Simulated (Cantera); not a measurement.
Input (Python, Cantera) and output of one run.

```python
import numpy as np
import cantera as ct

gas_names = """
    NO2 O O2 N2 CrO3
""".split()
cond_names = """
    Cr2N(s) CrN(s)
""".split()


# ... load() reads the species with a 1 bar reference pressure and builds the phases ...
species = {s.name: s for s in load("nasa_gas.yaml", gas_names) + load("nasa_condensed.yaml", cond_names)}
# Each term lists the table entries of one substance; the one whose range holds T is used.
reactions = {
    'Cr2N + NO2(g) = 2 O(g) + 2 CrN':
        [(-1, ['Cr2N(s)']), (-1, ['NO2']), (2, ['O']), (2, ['CrN(s)'])],
    '2 CrN + 3 O2(g) = N2(g) + 2 CrO3(g)':
        [(-2, ['CrN(s)']), (-3, ['O2']), (1, ['N2']), (2, ['CrO3'])],
}


def pick(names, T):
    return next(species[n] for n in names if species[n].thermo.min_temp <= T <= species[n].thermo.max_temp)


results = []
for label, terms in reactions.items():
    print(label)
    print("     T/K   dH/kJ  dS/(J/K)   dG/kJ   log10 K")
    for T in [1475, 1525, 1575, 1625, 1675, 1725, 1775, 1825, 1875]:
        used = [(nu, pick(names, T)) for nu, names in terms]
        dH = sum(nu * s.thermo.h(T) for nu, s in used) / 1e6
        dS = sum(nu * s.thermo.s(T) for nu, s in used) / 1e3
        dG = dH - T * dS / 1e3
        logK = -dG * 1e6 / (ct.gas_constant * T * np.log(10))
        results.append((label, T, dH, dS, dG, logK, [s.name for _, s in used]))
        print(f"{T:8g} {dH:8.1f} {dS:8.1f} {dG:8.1f} {logK:8.2f}")
```

It prints:

```
Cr2N + NO2(g) = 2 O(g) + 2 CrN
     T/K   dH/kJ  dS/(J/K)   dG/kJ   log10 K
    1475    366.6    115.9    195.7    -6.93
    1525    366.3    115.7    189.9    -6.51
    1575    366.0    115.4    184.2    -6.11
    1625    365.6    115.2    178.4    -5.73
    1675    365.1    114.9    172.6    -5.38
    1725    364.7    114.6    166.9    -5.05
    1775    364.1    114.3    161.2    -4.74
    1825    363.6    114.0    155.5    -4.45
    1875    362.9    113.7    149.8    -4.17
2 CrN + 3 O2(g) = N2(g) + 2 CrO3(g)
     T/K   dH/kJ  dS/(J/K)   dG/kJ   log10 K
    1475   -379.0     -7.0   -368.6    13.05
    1525   -380.3     -7.9   -368.3    12.61
    1575   -381.6     -8.7   -367.9    12.20
    1625   -382.9     -9.5   -367.4    11.81
    1675   -384.3    -10.4   -366.9    11.44
    1725   -385.7    -11.2   -366.4    11.09
    1775   -387.1    -12.0   -365.8    10.76
    1825   -388.6    -12.8   -365.2    10.45
    1875   -390.1    -13.7   -364.5    10.15
```

Cantera with NASA thermochemical tables; ideal gases at 1 bar, condensed phases pure. Condensed species are held in their standard states even where they would react or evaporate.
